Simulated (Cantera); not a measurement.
# Thermodynamics of silicon oxide and oxynitride deposition, feed TEOS + CO2 + H2 + O3

Charge: 1 mol TEOS, 1.2 mol CO2, 0.51 mol H2, 3.7 mol O3.

Cantera equilibrium calculation (NASA polynomials, part measured and part estimated; ideal gas, pure solids and liquids). Candidate condensed phases: C, C6H6, C7H8, C8H18, H2O, Si, SiC, SiO2; 123 gas species. The feed counts by its element totals alone. The tables hold silica as quartz up to 1696 K and as liquid above; real silica turns to tridymite and cristobalite and melts near 1996 K. Equilibrium is a limit: real reactors are often held back by kinetics, nucleation or transport.

Task: Map the stable condensed phases over T = 575, 675, 775, 875, 975, 1075, 1175, 1275, 1375, 1475, 1575, 1675, 1775, 1875 K and P in Pa = 5, 13, 36, 98, 260, 710, 1900, 5100, 14000, 37000, 100000.

Result: 
```
T in K \ P in Pa
              5     13     36     98    260    710   1900   5100  14000  37000 100000
   1875       A      A      B      B      B      B      B      B      B      B      B
   1775       B      B      B      B      B      B      B      B      B      B      B
   1675       B      B      B      B      B      B      B      B      B      B      B
   1575       B      B      B      B      B      B      B      B      B      B      B
   1475       B      B      B      B      B      B      B      B      B      B      B
   1375       B      B      B      B      B      B      B      B      B      B      B
   1275       B      B      B      B      B      B      B      B      B      B      B
   1175       B      B      B      B      B      B      B      B      B      B      B
   1075       B      B      B      B      B      B      B      B      B      B      B
    975       B      B      B      B      B      B      B      B      B      B      B
    875       B      B      B      B      B      B      B      B      B      C      C
    775       B      B      B      B      B      B      B      C      C      C      C
    675       B      B      B      C      C      C      C      C      C      C      C
    575       C      C      C      C      C      C      C      C      C      C      C
```
A: gas only; B: SiO2; C: C + SiO2.
